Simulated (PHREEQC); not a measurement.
Acid mine or pickling water: speciation

A made-up water analysis in mg/kgw, 20 °C, pH 2.92, pe 9.3:

| constituent | mg/kgw |
|---|---|
| Na | 1630 |
| K | 191 |
| Ca | 309 |
| Mg | 103 |
| Cl | 695 |
| S(6) as SO4 | 3950 |
| Ba | 2.75 |
| Mn(2) | 9.01 |

Cl is adjusted to close the charge balance.
Valence states are taken as typed.

Equilibrium calculation in PHREEQC: ion-association model, phreeqc.dat.

Each row changes one thing in this solution. No solid was allowed to form.

```csv
case,ionic strength (mol/kgw),Na+ (mol/kgw),SO4-2 (mol/kgw),Ca+2 (mol/kgw),K+ (mol/kgw),NaSO4- (mol/kgw),SI of Gypsum (CaSO4:2H2O),SI of Halite (NaCl)
as made,0.125,0.0674,0.0308,0.00463,0.00458,0.00349,-0.16,-4.65
Ba from 2.75 to 5.5 mg/kgw,0.126,0.0674,0.0308,0.00463,0.00458,0.00349,-0.16,-4.65
all concentrations times 2 at the same typed pH,0.238,0.132,0.0575,0.00854,0.00890,___,___,-4.13
```

Q: Some entries are withheld; supply them.

A: 
- all concentrations times 2 at the same typed pH, NaSO4- (mol/kgw): 0.0102
- all concentrations times 2 at the same typed pH, SI of Gypsum (CaSO4:2H2O): +0.20

Species that the database lacks are ignored. Some of these states are supersaturated (in Barite, Gypsum, for instance).
